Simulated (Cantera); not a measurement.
Input (Python, Cantera) and output of one run.

```python
import numpy as np
import cantera as ct

gas_names = [...]  # 113 gases of nasa_gas.yaml made of C, F, H, Si
cond_names = """
    C(gr) C6H6(L) C7H8(L) C8H18(L),n-octa Si(cr) Si(L) SiC(b)
""".split()


# ... load() reads the species with a 1 bar reference pressure and builds the phases ...
atoms = {
    'SiF4': {'Si': 1, 'F': 4},
    'C2H4': {'C': 2, 'H': 4},
    'H2': {'H': 2},
}
top_T = {'C(gr)': 4500, 'SiC(b)': 3050}  # K; cautious upper limits of use, not melting points


# ... equilibrate(T, P, feed) seeds the gas with the atoms and calls Mixture.equilibrate('TP', solver="vcs", rtol=1e-11, max_steps=5000) ...
results = []
P = 10000  # Pa
for T in [998, 1098, 1198, 1298, 1398, 1498, 1598, 1698, 1798, 1898, 1998, 2098, 2198, 2298]:
    for m in [1.5, 2.1, 3.1, 4.4, 6.4, 9.2, 13, 19, 28]:
        feed = {'SiF4': 1, 'C2H4': 0.0074, 'H2': m}  # mol
        mix = equilibrate(T, P, feed)
        results.append((T, P, feed, dict(zip(mix.species_names, mix.species_moles))))

for T, P, feed, n in results:
    print(f"{T:7g} {feed['H2']:10.4g}  " + (" + ".join(c for c in cond_names if n.get(c, 0) > 1e-12) or "gas only"))
```

Output:

```
    998        1.5  C(gr)
    998        2.1  C(gr)
    998        3.1  gas only
    998        4.4  gas only
    998        6.4  gas only
    998        9.2  gas only
    998         13  gas only
    998         19  gas only
    998         28  gas only
   1098        1.5  C(gr)
   1098        2.1  C(gr)
   1098        3.1  C(gr)
   1098        4.4  C(gr)
   1098        6.4  gas only
   1098        9.2  gas only
   1098         13  gas only
   1098         19  gas only
   1098         28  gas only
   1198        1.5  C(gr)
   1198        2.1  C(gr)
   1198        3.1  C(gr)
   1198        4.4  C(gr)
   1198        6.4  C(gr)
   1198        9.2  C(gr)
   1198         13  gas only
   1198         19  gas only
   1198         28  gas only
   1298        1.5  C(gr)
   1298        2.1  C(gr)
   1298        3.1  C(gr)
   1298        4.4  C(gr)
   1298        6.4  C(gr)
   1298        9.2  C(gr)
   1298         13  C(gr)
   1298         19  SiC(b)
   1298         28  SiC(b)
   1398        1.5  C(gr)
   1398        2.1  C(gr)
   1398        3.1  C(gr)
   1398        4.4  C(gr)
   1398        6.4  C(gr)
   1398        9.2  C(gr)
   1398         13  C(gr) + SiC(b)
   1398         19  C(gr) + SiC(b)
   1398         28  SiC(b)
   1498        1.5  C(gr)
   1498        2.1  C(gr)
   1498        3.1  C(gr)
   1498        4.4  C(gr)
   1498        6.4  C(gr)
   1498        9.2  C(gr) + SiC(b)
   1498         13  C(gr) + SiC(b)
   1498         19  SiC(b)
   1498         28  SiC(b)
   1598        1.5  C(gr)
   1598        2.1  C(gr)
   1598        3.1  C(gr)
   1598        4.4  C(gr)
   1598        6.4  C(gr)
   1598        9.2  C(gr)
   1598         13  C(gr) + SiC(b)
   1598         19  SiC(b)
   1598         28  SiC(b)
   1698        1.5  C(gr)
   1698        2.1  C(gr)
   1698        3.1  C(gr)
   1698        4.4  C(gr)
   1698        6.4  C(gr)
   1698        9.2  C(gr)
   1698         13  C(gr) + SiC(b)
   1698         19  SiC(b)
   1698         28  SiC(b)
   1798        1.5  C(gr)
   1798        2.1  C(gr)
   1798        3.1  C(gr)
   1798        4.4  C(gr)
   1798        6.4  C(gr)
   1798        9.2  C(gr)
   1798         13  C(gr) + SiC(b)
   1798         19  SiC(b)
   1798         28  SiC(b)
   1898        1.5  C(gr)
   1898        2.1  C(gr)
   1898        3.1  C(gr)
   1898        4.4  C(gr)
   1898        6.4  C(gr)
   1898        9.2  C(gr)
   1898         13  C(gr)
   1898         19  SiC(b)
   1898         28  SiC(b)
   1998        1.5  C(gr)
   1998        2.1  C(gr)
   1998        3.1  C(gr)
   1998        4.4  C(gr)
   1998        6.4  C(gr)
   1998        9.2  C(gr)
   1998         13  gas only
   1998         19  gas only
   1998         28  gas only
   2098        1.5  C(gr)
   2098        2.1  C(gr)
   2098        3.1  C(gr)
   2098        4.4  C(gr)
   2098        6.4  gas only
   2098        9.2  gas only
   2098         13  gas only
   2098         19  gas only
   2098         28  gas only
   2198        1.5  C(gr)
   2198        2.1  C(gr)
   2198        3.1  C(gr)
   2198        4.4  gas only
   2198        6.4  gas only
   2198        9.2  gas only
   2198         13  gas only
   2198         19  gas only
   2198         28  gas only
   2298        1.5  C(gr)
   2298        2.1  C(gr)
   2298        3.1  gas only
   2298        4.4  gas only
   2298        6.4  gas only
   2298        9.2  gas only
   2298         13  gas only
   2298         19  gas only
   2298         28  gas only
```

Equilibrium computed with Cantera from the NASA thermochemical tables; the gas is ideal and each condensed phase is pure. The tables' values for SiF2, SiF3 are old estimates.
